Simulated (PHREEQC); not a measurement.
Dissolve 0.02 mol H3AsO3, 0.089 mol H3PO4 and 0.00015 mol CaCl2 per kg of water at 45 °C. Closed to the air; pH follows from the charge balance.

The numbers come from PHREEQC with the ion-association model, wateq4f.dat.

The ionic strength comes out as 0.0224 mol/kgw. What activity coefficients do H+, Cl-, CaH2PO4+, H2PO4-, Ca+2 get?

H+ 0.88, Cl- 0.86, CaH2PO4+ 0.87, H2PO4- 0.87, Ca+2 0.56.

Precipitation was switched off in this run. H3PO4, which wateq4f.dat lacks, is added to it with the constant of phreeqc.dat. At this temperature some constants are extrapolated from 25 °C, and those without enthalpy data are left unchanged.
